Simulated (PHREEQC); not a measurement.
Model water analysis in mg/L, 25 °C, pH 6.56, pe 10.2:

```json
[
 {"constituent": "Na", "mg/L": "473"},
 {"constituent": "K", "mg/L": "80.1"},
 {"constituent": "Ca", "mg/L": "221"},
 {"constituent": "Mg", "mg/L": "57.1"},
 {"constituent": "Cl", "mg/L": "951"},
 {"constituent": "S(6) as SO4", "mg/L": "271"},
 {"constituent": "Alkalinity as HCO3", "mg/L": "315"},
 {"constituent": "O(0) (dissolved oxygen)", "mg/L": "8.32"},
 {"constituent": "Cu(2)", "mg/L": "1.86"}
]
```

Valence states are taken as typed.

The numbers come from PHREEQC with the ion-association model, wateq4f.dat.

Problem. Give the saturation index SI = log(IAP/K) of Cu(OH)2 (Cu(OH)2), Nahcolite (NaHCO3), Mirabilite (Na2SO4:10H2O), Tenorite (CuO), Gypsum (CaSO4:2H2O), Chalcanthite (CuSO4:5H2O), Atacamite (Cu2(OH)3Cl), before anything precipitates. Which could form?

Solution. Cu(OH)2 -1.00; Nahcolite -3.61; Mirabilite -5.45; Tenorite +0.02; Gypsum -1.06; Chalcanthite -5.85; Atacamite -0.27. Supersaturated: Tenorite. (pH 6.56.)
